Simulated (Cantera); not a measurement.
Predominance diagram of Fe at 1800 K against the partial pressures of O2 and SO2 (log10, bar). Source: NASA polynomial tables (part measured, part estimated), evaluated in Cantera. Candidates: Fe(δ), FeO(l), FeS(l), Fe2O3(s), Fe3O4(s). Only these pure phases compete in this equilibrium. FeO, FeS: taken at fixed stoichiometry.

```
log p(SO2) \ log p(O2)
        columns: -25, -23, -21, -19, -17, -15, -13, -11, -9, -7, -5, -3, -1, 1
      1  A A A A A A A A A A B C C D
    0.2  A A A A A A A A A A B C C D
   -0.6  A A A A A A A A A E B C C D
   -1.4  A A A A A A A A A B B C C D
   -2.2  A A A A A A A A E B B C C D
     -3  A A A A A A A A E B B C C D
   -3.8  A A A A A A A A E B B C C D
   -4.6  A A A A A A A E B B B C C D
   -5.4  A A A A A A A E B B B C C D
   -6.2  A A A A A A E F B B B C C D
     -7  A A A A A A E F B B B C C D
```

A: out of reach (another gas would pass 10 bar, or a non-metal would condense); B: FeO(l); C: Fe3O4(s); D: Fe2O3(s); E: FeS(l); F: Fe(δ).
